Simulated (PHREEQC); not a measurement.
Part of a PHREEQC output (ion-association model, phreeqc.dat) (species under 1e-09 mol/kgw left out):

```
Initial solution 1.

-----------------------------Solution composition------------------------------

	Elements           Molality       Moles

	Al                4.000e-05   4.000e-05
	C(4)              2.300e-02   2.300e-02
	K                 4.850e-02   4.850e-02
	Na                4.000e-05   4.000e-05

----------------------------Description of solution----------------------------

                                       pH  =  10.799      Charge balance
                                       pe  =   4.000
    Specific Conductance (µS/cm,  52°C)  = 10216
                        Density (g/cm³)  =   0.99001
                               Volume (L)  =   1.01349
                        Activity of water  =   0.999
                 Ionic strength (mol/kgw)  =   6.904e-02
                       Mass of water (kg)  =   1.000e+00
                 Total alkalinity (eq/kg)  =   4.866e-02
                       Total CO2 (mol/kg)  =   2.300e-02
                       Temperature (°C)  =  52.00
                  Electrical balance (eq)  =   8.075e-16
 Percent error, 100*(Cat-|An|)/(Cat+|An|)  =   0.00
                               Iterations  =  10
                                  Total H  = 1.110200e+02
                                  Total O  = 5.558035e+01

----------------------------Distribution of species----------------------------

                                               Log       Log       Log    mole V
   Species          Molality    Activity  Molality  Activity     Gamma  cm³/mol

   OH-             4.969e-03   3.875e-03    -2.304    -2.412    -0.108     -3.46
   H2O             5.551e+01   9.987e-01     1.744    -0.001     0.000     18.25
Al            4.000e-05
   Al(OH)4-        4.000e-05   3.169e-05    -4.398    -4.499    -0.101     (0)
C(4)          2.300e-02
   CO3-2           2.052e-02   8.492e-03    -1.688    -2.071    -0.383     -4.37
   HCO3-           2.469e-03   1.980e-03    -2.608    -2.703    -0.096     26.13
   NaCO3-          1.425e-05   1.131e-05    -4.846    -4.947    -0.101      0.64
   CO2             5.977e-08   6.073e-08    -7.224    -7.217     0.007     35.76
   NaHCO3          1.954e-08   1.986e-08    -7.709    -7.702     0.007      1.80
K             4.850e-02
   K+              4.850e-02   3.791e-02    -1.314    -1.421    -0.107      9.84
Na            4.000e-05
   Na+             2.573e-05   2.052e-05    -4.590    -4.688    -0.098     -0.17
   NaCO3-          1.425e-05   1.131e-05    -4.846    -4.947    -0.101      0.64
   NaHCO3          1.954e-08   1.986e-08    -7.709    -7.702     0.007      1.80

------------------------------Saturation indices-------------------------------

  Phase               SI** log IAP   log K(325 K,   1 atm)

  Al(OH)3(a)       -4.37      4.82    9.19  Al(OH)3
  CO2(g)           -5.49     -7.22   -1.73  CO2
  Gibbsite         -1.91      4.82    6.72  Al(OH)3
  H2(g)           -29.72    -32.86   -3.14  H2
  H2O(g)           -0.87     -0.00    0.87  H2O
  O2(g)           -15.64    -18.68   -3.04  O2

**For a gas, SI = log10(fugacity). Fugacity = pressure * phi / 1 atm.
  For ideal gases, phi = 1.
```

**Question.** What share of the Na does its main species hold, and what mean charge does dissolved Na carry?

**Answer.** Na+ holds 64 % of the Na; over all its species the charge per Na is 0.29.

No solid was allowed to form. Constants without temperature data keep their 25 °C values here. Rows of some solids may be left out of the saturation table. The pe isn't typed and stays at its default of 4, so the indices of metals, sulfur and redox gases mean little. Solids whose constants lack an enthalpy keep their 25 °C log K in the table.
